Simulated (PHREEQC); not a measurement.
PHREEQC input (ion-association model, phreeqc.dat):

```
SOLUTION 1
  temp 25
  units mmol/kgw
  pH 7 charge
  F 101.188
  Si 11
  B 0.047
  N(5) 3.2
END
```

Output (species under 1e-08 mol/kgw left out):

```
Initial solution 1.

-----------------------------Solution composition------------------------------

	Elements           Molality       Moles

	B                 4.700e-05   4.700e-05
	F                 1.012e-01   1.012e-01
	N(5)              3.200e-03   3.200e-03
	Si                1.100e-02   1.100e-02

----------------------------Description of solution----------------------------

                                       pH  =   1.638      Charge balance
                                       pe  =   4.000
    Specific Conductance (µS/cm,  25°C)  = 8470
                        Density (g/cm³)  =   0.99854
                               Volume (L)  =   1.00396
                        Activity of water  =   0.999
                 Ionic strength (mol/kgw)  =   3.758e-02
                       Mass of water (kg)  =   1.000e+00
                 Total alkalinity (eq/kg)  =  -1.044e-01
                       Temperature (°C)  =  25.00
                  Electrical balance (eq)  =  -1.669e-15
 Percent error, 100*(Cat-|An|)/(Cat+|An|)  =  -0.00
                               Iterations  =   9
                                  Total H  = 1.110727e+02
                                  Total O  = 5.551582e+01

----------------------------Distribution of species----------------------------

                                               Log       Log       Log    mole V
   Species          Molality    Activity  Molality  Activity     Gamma  cm³/mol

   H+              2.658e-02   2.300e-02    -1.575    -1.638    -0.063      0.00
   H2O             5.551e+01   9.987e-01     1.744    -0.001     0.000     18.07
B             4.700e-05
   BF4-            4.646e-05   3.890e-05    -4.333    -4.410    -0.077     (0)
   BF3OH-          5.052e-07   4.231e-07    -6.297    -6.374    -0.077     (0)
   BF2(OH)2-       2.041e-08   1.709e-08    -7.690    -7.767    -0.077     (0)
   H3BO3           1.796e-08   1.811e-08    -7.746    -7.742     0.004     39.23
F             1.012e-01
   HF              3.352e-02   3.381e-02    -1.475    -1.471     0.004     12.50
   SiF6-2          1.100e-02   5.513e-03    -1.959    -2.259    -0.300     43.18
   F-              1.181e-03   9.802e-04    -2.928    -3.009    -0.081     -1.16
   HF2-            1.518e-04   1.271e-04    -3.819    -3.896    -0.077     22.21
   BF4-            4.646e-05   3.890e-05    -4.333    -4.410    -0.077     (0)
   BF3OH-          5.052e-07   4.231e-07    -6.297    -6.374    -0.077     (0)
   BF2(OH)2-       2.041e-08   1.709e-08    -7.690    -7.767    -0.077     (0)
N(5)          3.200e-03
   NO3-            3.200e-03   2.643e-03    -2.495    -2.578    -0.083     29.65
Si            1.100e-02
   SiF6-2          1.100e-02   5.513e-03    -1.959    -2.259    -0.300     43.18
   H4SiO4          1.448e-08   1.461e-08    -7.839    -7.835     0.004     52.08

------------------------------Saturation indices-------------------------------

  Phase               SI** log IAP   log K(298 K,   1 atm)

  Chalcedony       -4.28     -7.83   -3.55  SiO2
  H2(g)           -11.33    -14.43   -3.10  H2
  H2O(g)           -1.50     -0.00    1.50  H2O
  O2(g)           -60.64    -63.53   -2.89  O2
  Quartz           -3.85     -7.83   -3.98  SiO2
  SiO2(a)          -5.12     -7.83   -2.71  SiO2

**For a gas, SI = log10(fugacity). Fugacity = pressure * phi / 1 atm.
  For ideal gases, phi = 1.
```

Precipitation was switched off in this run. SiF6-2 is the database's only silicon fluoride. Real BF4- forms and hydrolyses slowly; the run takes it at equilibrium. Rows of some solids may be left out of the saturation table. The pe isn't typed and stays at its default of 4, so the indices of metals, sulfur and redox gases mean little. The printed conductance leaves out ions that have no diffusion coefficient in the database.
